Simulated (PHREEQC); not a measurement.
A made-up water analysis in mg/kgw, 25 °C, pH 1.99, pe 10.9: Na 111; K 34.5; Ca 347; Mg 36.9; Cl 25.3; S(6) as SO4 2190; Br 1.63; B 0.163; Ba 2.75; Mn(2) 0.447; Li 0.185.

Valence states are taken as typed.

Model: ion-association model, wateq4f.dat, run in PHREEQC.

Task: The ionic strength comes out as 0.0500 mol/kgw. What activity coefficients do KSO4-, Cl-, Br-, SO4-2, CaHSO4+ get?

Result: KSO4- 0.83, Cl- 0.81, Br- 0.82, SO4-2 0.46, CaHSO4+ 0.82.

No solid was allowed to form. Examples of supersaturated solids here: Barite. Others may be too. Species that the database lacks are ignored.
